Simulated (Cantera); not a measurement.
A closed system holds: 1 mol Si, a varied amount of CO₂, 9.7 mol N₂, held at 101000 Pa.

Cantera equilibrium calculation (NASA polynomials, part measured and part estimated; ideal gas, pure solids and liquids). Candidate condensed phases: C, Si, SiC, SiO₂, Si₂N₂O, Si₃N₄; 34 gas species. N₂ is the only nitrogen source here; it is nearly inert below about 1500 K, so the nitride shown seldom forms there in practice. Mutual solubility and eutectic melting of coexisting phases are not modelled. The tables hold silica as quartz up to 1696 K and as liquid above; real silica turns to tridymite and cristobalite and melts near 1996 K. Kinetics and transport are ignored.

Problem. What condenses at these points (T in K, n(CO₂) in mol): (1050, 3); (925, 1.2); (975, 1.8); (1125, 2.1); (1175, 0.66); (1100, 0.66)?

Solution. 
```
T (K)  n(CO₂) in mol   condensed phases  Si condensed (%)
-----  -------------  -----------------  ----------------
1050               3               SiO₂             100.0
925              1.2           C + SiO₂             100.0
975              1.8           C + SiO₂             100.0
1125             2.1               SiO₂             100.0
1175            0.66  C + SiO₂ + Si₂N₂O             100.0
1100            0.66  C + SiO₂ + Si₂N₂O             100.0
```
